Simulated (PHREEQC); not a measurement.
Part of a PHREEQC output (ion-association model, wateq4f.dat) (species under 1e-09 mol/kgw left out):

```
Initial solution 1.

-----------------------------Solution composition------------------------------

	Elements           Molality       Moles

	Cl                8.100e-03   8.100e-03
	Cu(2)             1.000e-02   1.000e-02
	Na                8.100e-03   8.100e-03
	S(6)              1.000e-02   1.000e-02

----------------------------Description of solution----------------------------

                                       pH  =   4.812      Charge balance
                                       pe  =   4.000
                        Activity of water  =   0.999
                 Ionic strength (mol/kgw)  =   3.648e-02
                       Mass of water (kg)  =   1.000e+00
                 Total alkalinity (eq/kg)  =   1.538e-15
                       Temperature (°C)  =  33.00
                  Electrical balance (eq)  =   2.361e-15
 Percent error, 100*(Cat-|An|)/(Cat+|An|)  =   0.00
                               Iterations  =   8
                                  Total H  = 1.110125e+02
                                  Total O  = 5.554624e+01

----------------------------Distribution of species----------------------------

                                               Log       Log       Log    mole V
   Species          Molality    Activity  Molality  Activity     Gamma  cm³/mol

   H+              1.781e-05   1.540e-05    -4.749    -4.812    -0.063      0.00
   OH-             1.399e-09   1.161e-09    -8.854    -8.935    -0.081     (0)
   H2O             5.551e+01   9.994e-01     1.744    -0.000     0.000     18.11
Cl            8.100e-03
   Cl-             7.984e-03   6.635e-03    -2.098    -2.178    -0.080     (0)
   CuCl+           1.149e-04   9.585e-05    -3.940    -4.018    -0.079     (0)
   CuCl2           3.684e-07   3.715e-07    -6.434    -6.430     0.004     (0)
Cu(2)         1.000e-02
   Cu+2            7.094e-03   3.665e-03    -2.149    -2.436    -0.287     (0)
   CuSO4           2.766e-03   2.789e-03    -2.558    -2.555     0.004     (0)
   CuCl+           1.149e-04   9.585e-05    -3.940    -4.018    -0.079     (0)
   Cu2(OH)2+2      1.094e-05   5.366e-06    -4.961    -5.270    -0.309     (0)
   CuOH+           2.853e-06   2.379e-06    -5.545    -5.624    -0.079     (0)
   CuCl2           3.684e-07   3.715e-07    -6.434    -6.430     0.004     (0)
   Cu(OH)2         3.198e-07   3.225e-07    -6.495    -6.491     0.004     (0)
Na            8.100e-03
   Na+             7.953e-03   6.673e-03    -2.099    -2.176    -0.076     (0)
   NaSO4-          1.471e-04   1.241e-04    -3.832    -3.906    -0.074     (0)
S(6)          1.000e-02
   SO4-2           7.080e-03   3.532e-03    -2.150    -2.452    -0.302     (0)
   CuSO4           2.766e-03   2.789e-03    -2.558    -2.555     0.004     (0)
   NaSO4-          1.471e-04   1.241e-04    -3.832    -3.906    -0.074     (0)
   HSO4-           7.559e-06   6.331e-06    -5.122    -5.199    -0.077     (0)

------------------------------Saturation indices-------------------------------

  Phase               SI** log IAP   log K(306 K,   1 atm)

  Antlerite         1.20      9.49    8.29  Cu3(OH)4SO4
  Atacamite         0.40      7.39    6.98  Cu2(OH)3Cl
  Brochantite       1.34     16.68   15.34  Cu4(OH)6SO4
  Chalcanthite     -2.28     -4.89   -2.61  CuSO4:5H2O
  Cu(OH)2          -1.16      7.19    8.35  Cu(OH)2
  CuOCuSO4         -8.55      2.30   10.85  CuO:CuSO4
  CuSO4            -7.55     -4.89    2.66  CuSO4
  H2(g)           -17.62    -20.81   -3.18  H2
  H2O(g)           -1.31     -0.00    1.31  H2O
  Halite           -5.95     -4.35    1.60  NaCl
  Langite           0.65     16.68   16.03  Cu4(OH)6SO4:H2O
  Melanothallite  -10.29     -6.79    3.49  CuCl2
  Mirabilite       -6.06     -6.81   -0.75  Na2SO4:10H2O
  O2(g)           -45.30    -48.25   -2.95  O2
  Tenorite         -0.14      7.19    7.33  CuO
  Thenardite       -6.61     -6.80   -0.19  Na2SO4

**For a gas, SI = log10(fugacity). Fugacity = pressure * phi / 1 atm.
  For ideal gases, phi = 1.
```

What share of the S does its main species hold, and what mean charge does dissolved S carry?

SO4-2 holds 71 % of the S; over all its species the charge per S is -1.43.

No solid was allowed to form. The solution is supersaturated, for example in Atacamite, so a real one may precipitate; this is no full list. Rows of some solids may be left out of the saturation table. The pe isn't typed and stays at its default of 4, so the indices of metals, sulfur and redox gases mean little. Solids whose constants lack an enthalpy keep their 25 °C log K in the table.
